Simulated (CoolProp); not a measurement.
CHF3 (R23) at 293.15 K and 6.88 MPa is throttled through a valve to 1.8 MPa with no heat exchange. Each further row changes one setting.

Computed with CoolProp (reference Helmholtz-energy equation of state, Penoncello 2003).

```tsv
case	temperature change (K)	final phase	final density (kg/m³)
as stated	___	___	___
outlet pressure 0.54 MPa	___	___	46.1
outlet pressure 2.34 MPa	-22.3	two-phase, vapour fraction 0.244	___
```

Some entries are withheld; supply them.


- as stated, temperature change (K): -31.6
- as stated, final phase: two-phase, vapour fraction 0.313
- as stated, final density (kg/m³): 221
- outlet pressure 0.54 MPa, temperature change (K): -67.0
- outlet pressure 0.54 MPa, final phase: two-phase, vapour fraction 0.489
- outlet pressure 2.34 MPa, final density (kg/m³): 340
